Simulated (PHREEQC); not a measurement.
Part of a PHREEQC output (ion-association model, phreeqc.dat) (species under 1e-09 mol/kgw left out):

```
Initial solution 1.

-----------------------------Solution composition------------------------------

	Elements           Molality       Moles

	B                 8.800e-05   8.800e-05
	Mn(2)             1.400e-02   1.400e-02
	S(6)              7.300e-02   7.300e-02
	Zn                5.900e-02   5.900e-02

----------------------------Description of solution----------------------------

                                       pH  =   5.627      Charge balance
                                       pe  =   4.000
    Specific Conductance (µS/cm,  25°C)  = 6056
                        Density (g/cm³)  =   1.00846
                               Volume (L)  =   1.00315
                        Activity of water  =   0.998
                 Ionic strength (mol/kgw)  =   1.540e-01
                       Mass of water (kg)  =   1.000e+00
                 Total alkalinity (eq/kg)  =   8.580e-17
                       Temperature (°C)  =  25.00
                  Electrical balance (eq)  =  -6.097e-14
 Percent error, 100*(Cat-|An|)/(Cat+|An|)  =  -0.00
                               Iterations  =  10
                                  Total H  = 1.110127e+02
                                  Total O  = 5.579849e+01

----------------------------Distribution of species----------------------------

                                               Log       Log       Log    mole V
   Species          Molality    Activity  Molality  Activity     Gamma  cm³/mol

   H+              2.925e-06   2.363e-06    -5.534    -5.627    -0.093      0.00
   OH-             5.875e-09   4.276e-09    -8.231    -8.369    -0.138     -3.60
   H2O             5.551e+01   9.982e-01     1.744    -0.001     0.000     18.07
B             8.800e-05
   H3BO3           8.797e-05   9.115e-05    -4.056    -4.040     0.015     39.23
   H2BO3-          2.928e-08   2.220e-08    -7.533    -7.654    -0.120     (0)
Mn(2)         1.400e-02
   Mn+2            8.578e-03   3.034e-03    -2.067    -2.518    -0.451    -17.78
   MnSO4           5.422e-03   5.618e-03    -2.266    -2.250     0.015     22.54
   MnOH+           4.360e-08   3.294e-08    -7.361    -7.482    -0.122     (0)
S(6)          7.300e-02
   SO4-2           3.240e-02   1.041e-02    -1.489    -1.982    -0.493     15.87
   ZnSO4           2.298e-02   2.381e-02    -1.639    -1.623     0.015     21.71
   Zn(SO4)2-2      6.096e-03   2.015e-03    -2.215    -2.696    -0.481    -10.64
   MnSO4           5.422e-03   5.618e-03    -2.266    -2.250     0.015     22.54
   HSO4-           3.155e-06   2.392e-06    -5.501    -5.621    -0.120     40.60
Zn            5.900e-02
   Zn+2            2.992e-02   9.753e-03    -1.524    -2.011    -0.487    -24.56
   ZnSO4           2.298e-02   2.381e-02    -1.639    -1.623     0.015     21.71
   Zn(SO4)2-2      6.096e-03   2.015e-03    -2.215    -2.696    -0.481    -10.64
   ZnOH+           5.958e-06   4.518e-06    -5.225    -5.345    -0.120     (0)
   Zn(OH)2         2.115e-08   2.192e-08    -7.675    -7.659     0.015     (0)

------------------------------Saturation indices-------------------------------

  Phase               SI** log IAP   log K(298 K,   1 atm)

  H2(g)           -19.30    -22.40   -3.10  H2
  H2O(g)           -1.50     -0.00    1.50  H2O
  Hausmannite     -15.57     45.46   61.03  Mn3O4
  Manganite        -6.98     18.36   25.34  MnOOH
  O2(g)           -44.68    -47.58   -2.89  O2
  Pyrochroite      -6.47      8.73   15.20  Mn(OH)2
  Pyrolusite      -13.39     27.99   41.38  MnO2:H2O
  Zn(OH)2(e)       -2.26      9.24   11.50  Zn(OH)2

**For a gas, SI = log10(fugacity). Fugacity = pressure * phi / 1 atm.
  For ideal gases, phi = 1.
```

**Question.** What share of the Zn does its main species hold, and what mean charge does dissolved Zn carry?

**Answer.** Zn+2 holds 51 % of the Zn; over all its species the charge per Zn is 0.81.

This is a speciation only: nothing precipitates in the calculation. Rows of some solids may be left out of the saturation table. The pe isn't typed and stays at its default of 4, so the indices of metals, sulfur and redox gases mean little. The printed conductance leaves out ions that have no diffusion coefficient in the database.
